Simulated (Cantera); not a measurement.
A Cantera script and its output.

```python
import numpy as np
import cantera as ct

gas = ct.Solution("gri30.yaml")
gas.TPX = 1800, 101325, {'C2H4': 1, 'O2': 2.31, 'N2': 6.23}
reactor = ct.IdealGasReactor(gas, energy="on", clone=False)
net = ct.ReactorNet([reactor])
net.rtol, net.atol = 1e-08, 1e-16
show = ['C2H4', 'O2', 'CH4', 'NO', 'CH3', 'CH2', 'CH2O']
times = np.geomspace(1e-06, 6, 13)

steps = ct.SolutionArray(gas, extra=["t"])
rows = []
print(f"{'t/s':>10s}{'T/K':>9s}{'P/Pa':>11s}" + "".join(f"{s:>11s}" for s in show))
for t in times:
    while net.time < t:
        t_next = net.step()
        steps.append(gas.state, t=t_next)
    rows.append([np.interp(t, steps.t, y) for y in (steps.T, steps.P, *steps(*show).X.T)])
    print(f"{t:10.3e}{rows[-1][0]:9.1f}{rows[-1][1]:11.4g}" + "".join(f"{x:11.3e}" for x in rows[-1][2:]))
rate = np.gradient(steps.T, steps.t)
print("integrator steps:", len(steps.t))
if steps.T.max() > steps.T[0] + 200:
    print(f"time of steepest temperature rise: {steps.t[rate.argmax()]:.4e} s")
gas.TPX = 1800, 101325, {'C2H4': 1, 'O2': 2.31, 'N2': 6.23}
gas.equilibrate("UV")
print(f"equilibrium (UV): T = {gas.T:.1f} K  " + "  ".join(f"{s} {gas[s].X[0]:.3e}" for s in show))
```

It prints:

```
       t/s      T/K       P/Pa       C2H4         O2        CH4         NO        CH3        CH2       CH2O
 1.000e-06   1799.7  1.013e+05  1.047e-01  2.421e-01  8.706e-09  5.728e-14  7.493e-07  3.161e-10  3.365e-07
 3.672e-06   1799.1  1.013e+05  1.043e-01  2.419e-01  1.617e-06  5.027e-12  5.537e-05  4.170e-08  2.410e-05
 1.348e-05   3306.1  2.172e+05  8.766e-20  1.898e-02  2.990e-13  1.180e-03  4.237e-12  1.098e-11  6.817e-09
 4.949e-05   3232.1  2.131e+05  3.396e-20  1.816e-02  1.753e-13  7.472e-03  2.596e-12  6.334e-12  5.464e-09
 1.817e-04   3223.5  2.124e+05  3.719e-20  1.663e-02  1.889e-13  1.396e-02  2.719e-12  6.331e-12  5.584e-09
 6.672e-04   3223.0  2.124e+05  3.753e-20  1.651e-02  1.903e-13  1.445e-02  2.732e-12  6.340e-12  5.598e-09
 2.449e-03   3223.0  2.124e+05  3.753e-20  1.651e-02  1.903e-13  1.445e-02  2.732e-12  6.340e-12  5.598e-09
 8.993e-03   3223.0  2.124e+05  3.753e-20  1.651e-02  1.903e-13  1.445e-02  2.732e-12  6.340e-12  5.598e-09
 3.302e-02   3223.0  2.124e+05  3.753e-20  1.651e-02  1.903e-13  1.445e-02  2.732e-12  6.340e-12  5.598e-09
 1.212e-01   3223.0  2.124e+05  3.753e-20  1.651e-02  1.903e-13  1.445e-02  2.732e-12  6.340e-12  5.598e-09
 4.451e-01   3223.0  2.124e+05  3.753e-20  1.651e-02  1.903e-13  1.445e-02  2.732e-12  6.340e-12  5.598e-09
 1.634e+00   3223.0  2.124e+05  3.753e-20  1.651e-02  1.903e-13  1.445e-02  2.732e-12  6.340e-12  5.598e-09
 6.000e+00   3223.0  2.124e+05  3.753e-20  1.651e-02  1.903e-13  1.445e-02  2.732e-12  6.340e-12  5.598e-09
integrator steps: 1452
time of steepest temperature rise: 9.4759e-06 s
equilibrium (UV): T = 3223.0 K  C2H4 4.047e-20  O2 1.651e-02  CH4 2.476e-13  NO 1.445e-02  CH3 3.554e-12  CH2 6.513e-12  CH2O 5.598e-09
```

Model: GRI-Mech 3.0 (53 species, 325 reactions), integrated in Cantera. GRI-Mech 3.0 was tuned for natural gas; its chemistry of ethylene as a main component is partial and can be far from experiment. Above 3000 K some thermodynamic fits are extrapolated.
